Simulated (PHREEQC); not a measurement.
Make-up at 67 °C: 71 mmol/kgw AlCl3. Closed to the air; pH follows from the charge balance.

All values are PHREEQC results (ion-association model, phreeqc.dat), not measurements.

Task: Give the saturation index SI = log(IAP/K) of Al(OH)3(a) (Al(OH)3), Gibbsite (Al(OH)3), before anything precipitates. Which could form?

Result: Al(OH)3(a) -2.26; Gibbsite +0.10. Supersaturated: Gibbsite. (pH 2.80.)

Constants without temperature data keep their 25 °C values here.
